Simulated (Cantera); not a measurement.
Input (Python, Cantera) and output of one run.

```python
import numpy as np
import cantera as ct

gas_names = """
    C CCL CCL2 CCL3 CCL4 CH CHCL CHCL3 CH2 CH2CL2 CH3 CH3CL CH4 C2 C2CL2 C2CL4 C2CL6 C2H C2HCL
    C2H2,acetylene C2H2,vinylidene C2H3,vinyl C2H4 C2H5 C2H6 C3 C3H3,propargyl C3H4,allene C3H4,propyne
    C3H4,cyclo- C3H5,allyl C3H6,propylene C3H6,cyclo- C3H7,n-propyl C3H7,i-propyl C3H8 C4 C4H2
    C4H4,1,3-cyclo- C4H6,butadiene C4H6,2-butyne C4H6,cyclo- C4H8,1-butene C4H8,cis2-buten
    C4H8,tr2-butene C4H8,isobutene C4H8,cyclo- C4H9,n-butyl C4H9,i-butyl C4H9,s-butyl C4H9,t-butyl
    C4H10,isobutane C4H10,n-butane C5 C5H6,1,3cyclo- C5H8,cyclo- C5H10,1-pentene C5H10,cyclo-
    C5H11,pentyl C5H11,t-pentyl C5H12,n-pentane C5H12,i-pentane CH3C(CH3)2CH3 C6H2 C6H5,phenyl C6H6
    C6H10,cyclo- C6H12,1-hexene C6H12,cyclo- C6H13,n-hexyl C7H7,benzyl C7H8 C7H14,1-heptene
    C7H15,n-heptyl C7H16,n-heptane C8H8,styrene C8H10,ethylbenz C8H16,1-octene C8H17,n-octyl
    C8H18,isooctane C8H18,n-octane C9H19,n-nonyl C10H8,naphthale C10H21,n-decyl C12H9,o-bipheny
    C12H10,bipheny CL CL2 H HCL H2 Si SiC SiC2 SiC4H12 SiCL SiCL2 SiCL3 SiCL4 SiH SiHCL3 SiH2 SiH2CL2
    SiH3 SiH3CL SiH4 Si2 Si2C Si3
""".split()
cond_names = """
    C(gr) C6H6(L) C7H8(L) C8H18(L),n-octa Si(cr) Si(L) SiC(b)
""".split()


def load(file, names, dense=False):
    # The tables refer to 1 bar. Condensed volumes are neglected.
    table = {s.name: s for s in ct.Species.list_from_file(file)}
    out = []
    for n in names:
        d = dict(table[n].input_data)
        d["thermo"] = dict(d["thermo"], **{"reference-pressure": 1e5})
        if dense:
            d["equation-of-state"] = {"model": "constant-volume", "density": "1e6 g/cm^3"}
        out.append(ct.Species.from_dict(d))
    return out


gas = ct.Solution(thermo="ideal-gas", species=load("nasa_gas.yaml", gas_names))
cond = {s.name: ct.Solution(thermo="fixed-stoichiometry", species=[s], name=s.name)
        for s in load("nasa_condensed.yaml", cond_names, dense=True)}
atoms = {
    'SiH2Cl2': {'Si': 1, 'H': 2, 'CL': 2},
    'C3H8': {'C': 3, 'H': 8},
    'H2': {'H': 2},
}
top_T = {'C(gr)': 4500, 'SiC(b)': 3050}  # K; cautious upper limits of use, not melting points


def equilibrate(T, P, feed):
    n = {}
    for name, mol in feed.items():
        for a, k in atoms[name].items():
            n[a] = n.get(a, 0.0) + k * mol
    gas.TPX = T, P, n
    mass = sum(n.values()) * gas.mean_molecular_weight
    gas.equilibrate("TP")
    valid = [c for c in cond.values() if c.min_temp <= T <= top_T.get(c.name, c.max_temp)]
    mix = ct.Mixture([(gas, mass / gas.mean_molecular_weight)] + [(c, 0.0) for c in valid])
    mix.T, mix.P = T, P
    mix.equilibrate("TP", solver="vcs", rtol=1e-11, max_steps=5000)
    return mix


results = []
feed = {'SiH2Cl2': 1, 'C3H8': 0.047, 'H2': 1700}  # mol
P = 4800  # Pa
for T in [1098, 1173, 1248, 1323, 1398, 1473, 1548, 1623, 1698]:
    mix = equilibrate(T, P, feed)
    results.append((T, P, feed, dict(zip(mix.species_names, mix.species_moles))))
    x = sorted(zip(gas.X, gas.species_names), reverse=True)
    print(f"T = {T:g} K  P = {P:g} Pa  gas = {mix.phase_moles(0):.4g} mol")
    print("   x: " + "  ".join(f"{s} {v:.3e}" for v, s in x if v > 1e-06))
    print("   condensed (mol): " + ("  ".join(f"{mix.phase(i).name} {mix.phase_moles(i):.4g}"
          for i in range(1, mix.n_phases) if mix.phase_moles(i) > 1e-12) or "none"))
```

Result:

```
T = 1098 K  P = 4800 Pa  gas = 1702 mol
   x: H2 9.988e-01  HCL 1.167e-03  SiCL2 2.770e-06  CH4 1.494e-06
   condensed (mol): Si(cr) 0.8553  SiC(b) 0.1385
T = 1173 K  P = 4800 Pa  gas = 1702 mol
   x: H2 9.988e-01  HCL 1.168e-03  SiCL2 3.107e-06  CH4 1.327e-06
   condensed (mol): Si(cr) 0.8553  SiC(b) 0.1387
T = 1248 K  P = 4800 Pa  gas = 1702 mol
   x: H2 9.988e-01  HCL 1.168e-03  SiCL2 3.427e-06  H 2.130e-06  CH4 1.192e-06
   condensed (mol): Si(cr) 0.8548  SiC(b) 0.139
T = 1323 K  P = 4800 Pa  gas = 1702 mol
   x: H2 9.988e-01  HCL 1.167e-03  H 7.234e-06  SiCL2 3.730e-06  CH4 1.084e-06
   condensed (mol): Si(cr) 0.8541  SiC(b) 0.1392
T = 1398 K  P = 4800 Pa  gas = 1702 mol
   x: H2 9.988e-01  HCL 1.167e-03  H 2.158e-05  SiCL2 4.015e-06
   condensed (mol): Si(cr) 0.853  SiC(b) 0.1393
T = 1473 K  P = 4800 Pa  gas = 1702 mol
   x: H2 9.988e-01  HCL 1.166e-03  H 5.771e-05  SiCL2 4.281e-06  SiH2 1.050e-06
   condensed (mol): Si(cr) 0.8509  SiC(b) 0.1394
T = 1548 K  P = 4800 Pa  gas = 1702 mol
   x: H2 9.987e-01  HCL 1.166e-03  H 1.405e-04  SiCL2 4.527e-06  SiH2 2.722e-06
   condensed (mol): Si(cr) 0.846  SiC(b) 0.1395
T = 1623 K  P = 4800 Pa  gas = 1702 mol
   x: H2 9.985e-01  HCL 1.165e-03  H 3.152e-04  SiH2 6.458e-06  SiCL2 4.752e-06  Si 3.259e-06  SiH 1.432e-06
   condensed (mol): Si(cr) 0.8327  SiC(b) 0.1396
T = 1698 K  P = 4800 Pa  gas = 1703 mol
   x: H2 9.981e-01  HCL 1.164e-03  H 6.594e-04  SiH2 1.394e-05  Si 1.368e-05  SiCL2 4.874e-06  SiH 4.664e-06
   condensed (mol): Si(L) 0.7955  SiC(b) 0.1395
```

Method: chemical equilibrium by Gibbs-energy minimisation in Cantera with the NASA 1993 tables (ideal gas, pure condensed phases). Mutual solubility and eutectic melting of coexisting phases are not modelled. Gases not in the tables: Si2H6 and higher silanes.
